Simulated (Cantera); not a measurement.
Cantera with NASA thermochemical tables; ideal gases at 1 bar, condensed phases pure. Values are per mole of reaction as written; species without (g) are pure solids or liquids, kept so even where they would boil at 1 bar. VN: taken at fixed stoichiometry.

4 O₃(g) + 3 VN = 3 NO₂(g) + 3 VO₂(g), with ΔH° = -511.1 kJ and ΔS° = 448.3 J/K at 300 K.

How far is the shortcut ΔG° ≈ ΔH°(300 K) − T·ΔS°(300 K) from the full temperature-dependent value at 850, 950, 1050, 1150, 1250, 1350, 1450, 1550, 1650, 1750, 1850 K?


| T (K) | shortcut (kJ) | full (kJ) | difference (kJ) | difference in log10 K |
|---|---|---|---|---|
| 850 | -892.2 | -878.1 | -14.0 | 0.86 |
| 950 | -937.0 | -917.9 | -19.0 | 1.05 |
| 1050 | -981.8 | -957.1 | -24.7 | 1.23 |
| 1150 | -1026.6 | -995.8 | -30.9 | 1.40 |
| 1250 | -1071.5 | -1033.9 | -37.6 | 1.57 |
| 1350 | -1116.3 | -1071.5 | -44.7 | 1.73 |
| 1450 | -1161.1 | -1108.7 | -52.4 | 1.89 |
| 1550 | -1205.9 | -1145.4 | -60.5 | 2.04 |
| 1650 | -1250.8 | -1181.6 | -69.1 | 2.19 |
| 1750 | -1295.6 | -1217.3 | -78.3 | 2.34 |
| 1850 | -1340.4 | -1252.5 | -87.9 | 2.48 |
The shortcut ignores the heat-capacity change of the reaction.
